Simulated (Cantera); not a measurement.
A perfectly stirred reactor is fed with C₂H₆ : O₂ : N₂ = 1 : 2.5 : 9.4 (molar parts), at 10.0 bar; it is adiabatic with a 650 K inlet, and is followed from long to short residence time, starting on the burning branch (τ in s: 0.34, 0.14, 0.056, 0.023, 0.0092, 0.0037, 0.0015, 0.00061, 0.00025, 0.0001, 4.1e-05, 1.6e-05).

Computed with Cantera and GRI-Mech 3.0 (53 species, 325 reactions).

One state of this run: T (K) = 2292; x C₂H₆ = 5.19e-8; x O₂ = 1.32e-5; x CH₂O = 2.34e-7; x NO = 9.44e-5; x HO₂ = 9.18e-9; x N₂O = 1.22e-8. x: mole fraction; the columns are a selection and need not sum to one.

Q: Which value of τ (s) does it belong to?
A) 0.14
B) 0.056
C) 0.0015
D) 0.34

A: A, 0.14
